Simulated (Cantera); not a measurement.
Input: 1 mol FeS, 0.75 mol SO3, a varied amount of CO2, held at 10.0 mbar.

These are equilibrium values from Cantera (NASA tables, ideal gas, pure condensed phases), not measurements of a reactor. Candidate condensed phases: C, Fe, Fe(CO)5, FeO, FeS, FeSO4, FeS2, Fe2O3, Fe2(SO4)3, Fe3O4, S; 25 gas species. Metal and sulfide melt together well below either melting point, which pure phases cannot show. Mutual solubility and eutectic melting of coexisting phases are not modelled. The tables' stoichiometric FeO is somewhat more stable than real wüstite, so its field is too wide. FeO, FeS: taken at fixed stoichiometry. Kinetics and transport are ignored.

### Question
What condenses at these points (T in °C, n(CO2) in mol): (652, 2.3); (1002, 2.3); (1102, 0.51); (1152, 3); (752, 0.85); (752, 3.8); (502, 1.4)?

### Answer
```csv
T (°C),n(CO2) in mol,condensed phases,Fe condensed (%)
652,2.3,FeS + Fe3O4,100.0
1002,2.3,FeO + FeS,100.0
1102,0.51,FeO + FeS,100.0
1152,3,FeO,100.0
752,0.85,FeS + Fe3O4,100.0
752,3.8,FeS + Fe3O4,100.0
502,1.4,FeS2 + Fe3O4,100.0
```
